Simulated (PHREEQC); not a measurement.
PHREEQC input (ion-association model, wateq4f.dat):

```
SOLUTION 1
  temp 20
  units mg/L
  pH 3.11
  pe 9.1
  Na 738
  K 8.12
  Ca 117
  Mg 59.8
  Cl 414
  S(6) 1600 as SO4
  Zn 55.8
  Li 0.146
  Cu(2) 0.41
END
```

Output (species under 1e-10 mol/kgw left out):

```
Initial solution 1.

-----------------------------Solution composition------------------------------

	Elements           Molality       Moles

	Ca                2.928e-03   2.928e-03
	Cl                1.171e-02   1.171e-02
	Cu(2)             6.471e-06   6.471e-06
	K                 2.083e-04   2.083e-04
	Li                2.110e-05   2.110e-05
	Mg                2.467e-03   2.467e-03
	Na                3.220e-02   3.220e-02
	S(6)              1.671e-02   1.671e-02
	Zn                8.562e-04   8.562e-04

----------------------------Description of solution----------------------------

                                       pH  =   3.110
                                       pe  =   9.100
                        Activity of water  =   0.999
                 Ionic strength (mol/kgw)  =   5.707e-02
                       Mass of water (kg)  =   1.000e+00
                 Total alkalinity (eq/kg)  =  -1.406e-03
                       Temperature (°C)  =  20.00
                  Electrical balance (eq)  =   1.225e-03
 Percent error, 100*(Cat-|An|)/(Cat+|An|)  =   1.53
                               Iterations  =   5
                                  Total H  = 1.110138e+02
                                  Total O  = 5.557304e+01

----------------------------Distribution of species----------------------------

                                               Log       Log       Log    mole V
   Species          Molality    Activity  Molality  Activity     Gamma  cm³/mol

   H+              9.139e-04   7.762e-04    -3.039    -3.110    -0.071      0.00
   H2O             5.551e+01   9.989e-01     1.744    -0.000     0.000     18.05
Ca            2.928e-03
   Ca+2            1.943e-03   8.924e-04    -2.712    -3.049    -0.338     (0)
   CaSO4           9.797e-04   9.927e-04    -3.009    -3.003     0.006     (0)
   CaHSO4+         5.220e-06   4.254e-06    -5.282    -5.371    -0.089     (0)
Cl            1.171e-02
   Cl-             1.171e-02   9.429e-03    -1.932    -2.026    -0.094     (0)
   ZnCl+           5.951e-06   4.815e-06    -5.225    -5.317    -0.092     (0)
   CuCl+           4.804e-08   3.886e-08    -7.318    -7.410    -0.092     (0)
   ZnCl2           4.597e-08   4.658e-08    -7.338    -7.332     0.006     (0)
   ZnCl3-          5.907e-10   4.779e-10    -9.229    -9.321    -0.092     (0)
   CuCl2           1.838e-10   1.863e-10    -9.736    -9.730     0.006     (0)
Cu(2)         6.471e-06
   Cu+2            4.189e-06   1.964e-06    -5.378    -5.707    -0.329     (0)
   CuSO4           2.234e-06   2.264e-06    -5.651    -5.645     0.006     (0)
   CuCl+           4.804e-08   3.886e-08    -7.318    -7.410    -0.092     (0)
   CuCl2           1.838e-10   1.863e-10    -9.736    -9.730     0.006     (0)
K             2.083e-04
   K+              2.009e-04   1.618e-04    -3.697    -3.791    -0.094     (0)
   KSO4-           7.396e-06   6.082e-06    -5.131    -5.216    -0.085     (0)
Li            2.110e-05
   Li+             2.057e-05   1.703e-05    -4.687    -4.769    -0.082     (0)
   LiSO4-          5.306e-07   4.345e-07    -6.275    -6.362    -0.087     (0)
Mg            2.467e-03
   Mg+2            1.582e-03   7.460e-04    -2.801    -3.127    -0.326     (0)
   MgSO4           8.852e-04   8.969e-04    -3.053    -3.047     0.006     (0)
Na            3.220e-02
   Na+             3.131e-02   2.559e-02    -1.504    -1.592    -0.088     (0)
   NaSO4-          8.827e-04   7.259e-04    -3.054    -3.139    -0.085     (0)
S(6)          1.671e-02
   SO4-2           1.308e-02   5.846e-03    -1.884    -2.233    -0.350     (0)
   CaSO4           9.797e-04   9.927e-04    -3.009    -3.003     0.006     (0)
   MgSO4           8.852e-04   8.969e-04    -3.053    -3.047     0.006     (0)
   NaSO4-          8.827e-04   7.259e-04    -3.054    -3.139    -0.085     (0)
   HSO4-           4.871e-04   3.965e-04    -3.312    -3.402    -0.089     (0)
   ZnSO4           3.088e-04   3.129e-04    -3.510    -3.505     0.006     (0)
   Zn(SO4)2-2      3.506e-05   1.546e-05    -4.455    -4.811    -0.355     (0)
   KSO4-           7.396e-06   6.082e-06    -5.131    -5.216    -0.085     (0)
   CaHSO4+         5.220e-06   4.254e-06    -5.282    -5.371    -0.089     (0)
   CuSO4           2.234e-06   2.264e-06    -5.651    -5.645     0.006     (0)
   LiSO4-          5.306e-07   4.345e-07    -6.275    -6.362    -0.087     (0)
Zn            8.562e-04
   Zn+2            5.063e-04   2.374e-04    -3.296    -3.624    -0.329     (0)
   ZnSO4           3.088e-04   3.129e-04    -3.510    -3.505     0.006     (0)
   Zn(SO4)2-2      3.506e-05   1.546e-05    -4.455    -4.811    -0.355     (0)
   ZnCl+           5.951e-06   4.815e-06    -5.225    -5.317    -0.092     (0)
   ZnCl2           4.597e-08   4.658e-08    -7.338    -7.332     0.006     (0)
   ZnCl3-          5.907e-10   4.779e-10    -9.229    -9.321    -0.092     (0)
   ZnOH+           2.795e-10   2.278e-10    -9.554    -9.642    -0.089     (0)

------------------------------Saturation indices-------------------------------

  Phase               SI** log IAP   log K(293 K,   1 atm)

  Antlerite       -15.21     -6.92    8.29  Cu3(OH)4SO4
  Atacamite       -11.68     -4.11    7.57  Cu2(OH)3Cl
  Bianchite        -4.10     -5.86   -1.76  ZnSO4:6H2O
  Brochantite     -21.74     -6.40   15.34  Cu4(OH)6SO4
  Brucite         -14.09      3.09   17.18  Mg(OH)2
  Chalcanthite     -5.28     -7.94   -2.66  CuSO4:5H2O
  Cu(OH)2          -8.32      0.51    8.83  Cu(OH)2
  CuOCuSO4        -19.40     -7.43   11.97  CuO:CuSO4
  CuSO4           -11.18     -7.94    3.24  CuSO4
  Epsomite         -3.19     -5.36   -2.18  MgSO4:7H2O
  Goslarite        -3.86     -5.86   -2.00  ZnSO4:7H2O
  Gypsum           -0.70     -5.28   -4.58  CaSO4:2H2O
  H2(g)           -24.42    -27.55   -3.13  H2
  H2O(g)           -1.64     -0.00    1.64  H2O
  Halite           -5.19     -3.62    1.57  NaCl
  Langite         -23.69     -6.40   17.29  Cu4(OH)6SO4:H2O
  Melanothallite  -13.64     -9.76    3.88  CuCl2
  Mirabilite       -4.07     -5.42   -1.35  Na2SO4:10H2O
  O2(g)           -36.07    -38.93   -2.85  O2
  Portlandite     -20.02      3.17   23.19  Ca(OH)2
  Tenorite         -7.30      0.51    7.81  CuO
  Thenardite       -5.25     -5.42   -0.17  Na2SO4
  Zincite(c)       -8.82      2.60   11.41  ZnO
  Zincosite        -9.11     -5.86    3.25  ZnSO4
  Zn(OH)2-a        -9.86      2.59   12.45  Zn(OH)2
  Zn(OH)2-b        -9.16      2.59   11.75  Zn(OH)2
  Zn(OH)2-c        -9.61      2.59   12.20  Zn(OH)2
  Zn(OH)2-e        -8.91      2.59   11.50  Zn(OH)2
  Zn(OH)2-g        -9.12      2.59   11.71  Zn(OH)2
  Zn2(OH)2SO4     -10.76     -3.26    7.50  Zn2(OH)2SO4
  Zn2(OH)3Cl      -15.15      0.05   15.20  Zn2(OH)3Cl
  Zn3O(SO4)2      -28.92     -9.12   19.80  ZnO:2ZnSO4
  Zn4(OH)6SO4     -26.47      1.93   28.40  Zn4(OH)6SO4
  Zn5(OH)8Cl2     -35.80      2.70   38.50  Zn5(OH)8Cl2
  ZnCl2           -14.92     -7.68    7.25  ZnCl2
  ZnMetal         -48.04    -21.82   26.22  Zn
  ZnO(a)           -8.71      2.60   11.31  ZnO
  ZnSO4:H2O        -5.42     -5.86   -0.44  ZnSO4:H2O

**For a gas, SI = log10(fugacity). Fugacity = pressure * phi / 1 atm.
  For ideal gases, phi = 1.
```

Precipitation was switched off in this run. Species that the database lacks are ignored. Rows of some solids may be left out of the saturation table.
